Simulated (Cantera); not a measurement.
Standard-state values (1 bar) from the NASA 1993 polynomials, evaluated with Cantera. Values are per mole of reaction as written; species without (g) are pure solids or liquids, kept so even where they would boil at 1 bar.

5 NbO2 → Nb + 2 Nb2O5, with ΔH° = 175.7 kJ and ΔS° = 38.7 J/K at 300 K.

Question: How far is the shortcut ΔG° ≈ ΔH°(300 K) − T·ΔS°(300 K) from the full temperature-dependent value at 2350, 2400, 2450, 2500, 2550, 2600, 2650, 2700, 2750, 2800, 2850 K?

Answer: 
| T (K) | shortcut (kJ) | full (kJ) | difference (kJ) | difference in log10 K | condensed phases |
|---|---|---|---|---|---|
| 2350 | 84.7 | 121.1 | -36.4 | 0.81 | NbO2(l), Nb(s), Nb2O5(l) |
| 2400 | 82.7 | 125.5 | -42.7 | 0.93 | NbO2(l), Nb(s), Nb2O5(l) |
| 2450 | 80.8 | 129.8 | -49.0 | 1.04 | NbO2(l), Nb(s), Nb2O5(l) |
| 2500 | 78.9 | 134.1 | -55.2 | 1.15 | NbO2(l), Nb(s), Nb2O5(l) |
| 2550 | 76.9 | 138.3 | -61.4 | 1.26 | NbO2(l), Nb(s), Nb2O5(l) |
| 2600 | 75.0 | 142.5 | -67.5 | 1.36 | NbO2(l), Nb(s), Nb2O5(l) |
| 2650 | 73.1 | 146.6 | -73.5 | 1.45 | NbO2(l), Nb(s), Nb2O5(l) |
| 2700 | 71.1 | 150.7 | -79.5 | 1.54 | NbO2(l), Nb(s), Nb2O5(l) |
| 2750 | 69.2 | 154.7 | -85.5 | 1.62 | NbO2(l), Nb(s), Nb2O5(l) |
| 2800 | 67.2 | 158.2 | -90.9 | 1.70 | NbO2(l), Nb(l), Nb2O5(l) |
| 2850 | 65.3 | 161.6 | -96.3 | 1.76 | NbO2(l), Nb(l), Nb2O5(l) |
The shortcut ignores heat capacities and the phase changes listed.
